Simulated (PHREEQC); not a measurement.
Part of a PHREEQC output (ion-association model, wateq4f.dat) (species under 1e-09 mol/kgw left out):

```
Initial solution 1.

-----------------------------Solution composition------------------------------

	Elements           Molality       Moles

	K                 7.400e-05   7.400e-05
	Na                3.400e-03   3.400e-03
	P                 3.437e-03   3.437e-03
	S(6)              1.500e-04   1.500e-04
	Zn                1.500e-04   1.500e-04

----------------------------Description of solution----------------------------

                                       pH  =   5.246      Charge balance
                                       pe  =   4.000
                        Activity of water  =   1.000
                 Ionic strength (mol/kgw)  =   4.110e-03
                       Mass of water (kg)  =   1.000e+00
                 Total alkalinity (eq/kg)  =   3.700e-05
                       Temperature (°C)  =  25.00
                  Electrical balance (eq)  =  -2.776e-14
 Percent error, 100*(Cat-|An|)/(Cat+|An|)  =  -0.00
                               Iterations  =   9
                                  Total H  = 1.110193e+02
                                  Total O  = 5.552056e+01

----------------------------Distribution of species----------------------------

                                               Log       Log       Log    mole V
   Species          Molality    Activity  Molality  Activity     Gamma  cm³/mol

   H+              6.046e-06   5.676e-06    -5.218    -5.246    -0.027      0.00
   OH-             1.892e-09   1.764e-09    -8.723    -8.754    -0.030     (0)
   H2O             5.551e+01   9.999e-01     1.744    -0.000     0.000     18.07
K             7.400e-05
   K+              7.394e-05   6.894e-05    -4.131    -4.162    -0.030     (0)
   KSO4-           5.724e-08   5.350e-08    -7.242    -7.272    -0.029     (0)
   KHPO4-          4.983e-09   4.657e-09    -8.303    -8.332    -0.029     (0)
Na            3.400e-03
   Na+             3.398e-03   3.172e-03    -2.469    -2.499    -0.030     (0)
   NaSO4-          1.879e-06   1.756e-06    -5.726    -5.756    -0.029     (0)
   NaHPO4-         2.293e-07   2.143e-07    -6.640    -6.669    -0.029     (0)
P             3.437e-03
   H2PO4-          3.389e-03   3.167e-03    -2.470    -2.499    -0.029     (0)
   HPO4-2          4.550e-05   3.465e-05    -4.342    -4.460    -0.118     (0)
   H3PO4           2.644e-06   2.647e-06    -5.578    -5.577     0.000     (0)
   NaHPO4-         2.293e-07   2.143e-07    -6.640    -6.669    -0.029     (0)
   KHPO4-          4.983e-09   4.657e-09    -8.303    -8.332    -0.029     (0)
S(6)          1.500e-04
   SO4-2           1.451e-04   1.104e-04    -3.838    -3.957    -0.118     (0)
   ZnSO4           2.911e-06   2.914e-06    -5.536    -5.535     0.000     (0)
   NaSO4-          1.879e-06   1.756e-06    -5.726    -5.756    -0.029     (0)
   HSO4-           6.528e-08   6.094e-08    -7.185    -7.215    -0.030     (0)
   KSO4-           5.724e-08   5.350e-08    -7.242    -7.272    -0.029     (0)
   Zn(SO4)2-2      3.452e-09   2.616e-09    -8.462    -8.582    -0.120     (0)
Zn            1.500e-04
   Zn+2            1.471e-04   1.126e-04    -3.832    -3.949    -0.116     (0)
   ZnSO4           2.911e-06   2.914e-06    -5.536    -5.535     0.000     (0)
   ZnOH+           2.330e-08   2.174e-08    -7.633    -7.663    -0.030     (0)
   Zn(SO4)2-2      3.452e-09   2.616e-09    -8.462    -8.582    -0.120     (0)

------------------------------Saturation indices-------------------------------

  Phase               SI** log IAP   log K(298 K,   1 atm)

  Bianchite        -6.14     -7.91   -1.76  ZnSO4:6H2O
  Goslarite        -5.95     -7.91   -1.96  ZnSO4:7H2O
  H2(g)           -18.49    -21.64   -3.15  H2
  H2O(g)           -1.51     -0.00    1.51  H2O
  Mirabilite       -7.84     -8.95   -1.11  Na2SO4:10H2O
  O2(g)           -46.20    -49.10   -2.89  O2
  Thenardite       -8.78     -8.95   -0.18  Na2SO4
  Zincite(c)       -4.60      6.54   11.14  ZnO
  Zincosite       -10.92     -7.91    3.01  ZnSO4
  Zn(OH)2-a        -5.91      6.54   12.45  Zn(OH)2
  Zn(OH)2-b        -5.21      6.54   11.75  Zn(OH)2
  Zn(OH)2-c        -5.66      6.54   12.20  Zn(OH)2
  Zn(OH)2-e        -4.96      6.54   11.50  Zn(OH)2
  Zn(OH)2-g        -5.17      6.54   11.71  Zn(OH)2
  Zn2(OH)2SO4      -8.86     -1.36    7.50  Zn2(OH)2SO4
  Zn3(PO4)2:4w     -2.93    -34.97  -32.04  Zn3(PO4)2:4H2O
  Zn3O(SO4)2      -28.29     -9.27   19.02  ZnO:2ZnSO4
  Zn4(OH)6SO4     -16.68     11.72   28.40  Zn4(OH)6SO4
  ZnMetal         -37.71    -11.95   25.76  Zn
  ZnO(a)           -4.77      6.54   11.31  ZnO
  ZnSO4:H2O        -7.34     -7.91   -0.57  ZnSO4:H2O

**For a gas, SI = log10(fugacity). Fugacity = pressure * phi / 1 atm.
  For ideal gases, phi = 1.
```

### Question
What share of the Zn does its main species hold, and what mean charge does dissolved Zn carry?

### Answer
Zn+2 holds 98 % of the Zn; over all its species the charge per Zn is 1.96.

This is a speciation only: nothing precipitates in the calculation. Complexes and solids missing from the database can't appear. H3PO4, which wateq4f.dat lacks, is added to it with the constant of phreeqc.dat. The database has no phosphate complexes of Zn. Rows of some solids may be left out of the saturation table. The pe isn't typed and stays at its default of 4, so the indices of metals, sulfur and redox gases mean little.
